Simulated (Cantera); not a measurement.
Predominance diagram of Al at 1377 °C against the partial pressures of O2 and N2 (log10, bar). Source: NASA polynomial tables (part measured, part estimated), evaluated in Cantera. Candidates: Al(l), AlN(s), Al2O3(s). Only these pure phases compete in this equilibrium. 

```
log p(N2) \ log p(O2)
        columns: -25, -23.9, -22.7, -21.6, -20.5, -19.3, -18.2, -17.1, -16, -14.8, -13.7, -12.6, -11.4, -10.3, -9.2, -8, -6.9, -5.8, -4.7, -3.5, -2.4, -1.3, -0.1, 1
      0  A A A A A A B B B B B B B B B B B B B B B B B B
   -0.7  A A A A A A B B B B B B B B B B B B B B B B B B
   -1.3  A A A A A B B B B B B B B B B B B B B B B B B B
     -2  A A A A A B B B B B B B B B B B B B B B B B B B
   -2.7  A A A A A B B B B B B B B B B B B B B B B B B B
   -3.3  A A A A B B B B B B B B B B B B B B B B B B B B
     -4  A A A A B B B B B B B B B B B B B B B B B B B B
   -4.7  A A A B B B B B B B B B B B B B B B B B B B B B
   -5.3  A A A B B B B B B B B B B B B B B B B B B B B B
     -6  A A A B B B B B B B B B B B B B B B B B B B B B
   -6.7  A A B B B B B B B B B B B B B B B B B B B B B B
   -7.3  A A B B B B B B B B B B B B B B B B B B B B B B
     -8  A A B B B B B B B B B B B B B B B B B B B B B B
```

A: AlN(s); B: Al2O3(s).
